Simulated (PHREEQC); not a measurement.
PHREEQC input (ion-association model, wateq4f.dat):

```
SOLUTION_MASTER_SPECIES
  An  An-  0  An  62.0  # stands for a non-complexing anion
SOLUTION_SPECIES
  An- = An-
    -log_k 0
    -gamma 3.0 0
PHASES
  Fix_H+
    H+ = H+
    -log_k 0
SOLUTION 1
  temp 25
  units mmol/kgw
  pH 7 charge
  Cl 1.13
  Cd 0.055
  Sr 0.51
  S(6) 0.29
  Cu(2) 0.29
  Na 50
  An 50
END
SELECTED_OUTPUT 1
  -reset false
  -pH true
  -pe true
  -ionic_strength true
  -water true
  -totals Cd Cl Cu Na S Sr Cu(1) Cu(2) S(-2) S(6)
  -molalities Hfo_wOH Hfo_wOH2+ Hfo_wO- Hfo_sOH Hfo_sOH2+ Hfo_sO- Hfo_sOCu+ Hfo_wOCu+ Hfo_wSO4- Hfo_wOHSO4-2
    Hfo_sOHSr+2 Hfo_wOSr+ Hfo_wOSrOH Hfo_sOCd+ Hfo_wOCd+
  -saturation_indices Celestite Cu(OH)2 Brochantite Antlerite Atacamite Cd(OH)2 CdOHCl Halite Mirabilite Chalcanthite
USER_PUNCH 1
  -headings sigma psi
  10 PUNCH EDL("sigma", "Hfo"), EDL("psi", "Hfo")
PRINT
  -reset false
USE solution 1
SURFACE 1
  Hfo_wOH 0.000193258 600 0.086
  Hfo_sOH 4.83146e-06
EQUILIBRIUM_PHASES 1
  Fix_H+ -4 HAn 10
    -force_equality true
  O2(g) -0.68 10
END
# ... the last block is repeated for the other 16 points of pH, with NaOH or the acid as the point needs
```

Selected output (columns that matter, 15 of 17 rows; pH added in front):

```
pH	mu	Cd	Cu	Na	S	Sr	si_Celestite	si_Cu(OH)2	si_Brochantite	si_Antlerite	si_Atacamite	si_Cd(OH)2	si_CdOHCl	si_Halite
4	0.052842	5.4999e-05	0.000288	0.05	0.00021816	0.00051	-1.0592	-4.5091	-10.881	-7.9619	-6.1174	-10.285	-7.1942	-6.0093
4.38	0.052765	5.4997e-05	0.00028458	0.05	0.00022106	0.00051	-1.052	-3.7542	-8.6144	-6.4502	-4.9876	-9.5249	-6.814	-6.0092
4.75	0.052715	5.4996e-05	0.00027644	0.05	0.00022625	0.00051	-1.0412	-3.0269	-6.4344	-4.9975	-3.9029	-8.7849	-6.444	-6.0091
5.12	0.052633	5.4994e-05	0.0002512	0.05	0.00023384	0.00051	-1.026	-2.3288	-4.3667	-3.6279	-2.8766	-8.0449	-6.0739	-6.009
5.88	0.052497	5.4984e-05	0.00017227	0.050099	0.00024599	0.00051	-1.0022	-0.9781	-0.4605	-1.0723	-0.9351	-6.525	-5.3139	-6.0079
6.25	0.052479	5.498e-05	0.00015518	0.050143	0.00024826	0.00051	-0.9978	-0.3031	1.5041	0.2172	0.045	-5.785	-4.9439	-6.0075
6.62	0.052456	5.4974e-05	0.00014764	0.050196	0.00025043	0.00051	-0.9935	0.3341	3.3169	1.3929	0.9493	-5.0451	-4.574	-6.007
7	0.052417	5.4952e-05	0.00014633	0.050296	0.00025361	0.00051	-0.9872	0.8351	4.5673	2.1422	1.5713	-4.2854	-4.1943	-6.0061
7.38	0.052391	5.486e-05	0.00015157	0.050405	0.00025962	0.00051	-0.9764	1.1128	4.929	2.2262	1.7468	-3.5266	-3.8154	-6.0051
7.75	0.052405	5.4457e-05	0.0001627	0.050478	0.00027031	0.00051	-0.9589	1.2291	4.672	1.8529	1.6095	-2.7909	-3.4497	-6.0045
8.12	0.052436	5.2753e-05	0.0001765	0.050528	0.00028169	0.00050999	-0.9412	1.2855	4.1754	1.2999	1.3522	-2.0669	-3.0957	-6.0041
8.88	0.052456	3.303e-05	0.00020979	0.050616	0.00028946	0.00050992	-0.9293	1.3665	2.9917	0.0352	0.7545	-0.7662	-2.5548	-6.0031
9.25	0.052458	1.6795e-05	0.00022889	0.050669	0.00028987	0.00050971	-0.9286	1.4046	2.4051	-0.5895	0.461	-0.3457	-2.504	-6.0024
9.62	0.052481	6.2329e-06	0.00024253	0.050727	0.00028997	0.00050882	-0.9291	1.4298	1.7661	-1.2537	0.1416	-0.0964	-2.6245	-6.0017
10	0.052549	2.1575e-06	0.00025255	0.050821	0.00028999	0.00050484	-0.9328	1.4473	1.0758	-1.9614	-0.2035	0.0611	-2.8469	-6.0009
```

Along this series the solution becomes supersaturated in solids that the run did not let form, among them Cu(OH)2, Brochantite, Antlerite, Atacamite, Cd(OH)2. Species that the database lacks are ignored. The database's constant for dissolved Cu(OH)2 is higher than later reviews accept.
